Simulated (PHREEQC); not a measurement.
Predominance of Mn at 25 °C: total Mn 4e-05 mol/kgw, in an inert sodium salt; pH is set by adding NaOH or an inert acid, and the ionic strength runs from 0.0012 to 0.14 mol/kgw over the map. No CO2 enters from the air. The second axis is pe, inside the stability field of water, with full redox equilibrium. The run lets Pyrochroite, Pyrolusite, Manganite, Hausmannite, Bixbyite precipitate or redissolve, and no other solid.  Each point names the form that holds most of the Mn.

Equilibrium calculation in PHREEQC: ion-association model, wateq4f.dat.

Q: At pe = 3.5, how does the predominant form change with pH (grid from 1 to 13, step 1)?

A: Mn+2 at pH 1 to 8; Hausmannite (solid) at pH 9 to 11; Bixbyite (solid) at pH 12; Pyrolusite (solid) at pH 13.

Q: At pe = 8, how does the predominant form change with pH (grid from 1 to 12, step 1)?

A: Mn+2 at pH 1 to 7; Bixbyite (solid) at pH 8; Pyrolusite (solid) at pH 9 to 12.

Phases and species missing from the database can't appear, and slow reactions may keep a real system off this map.
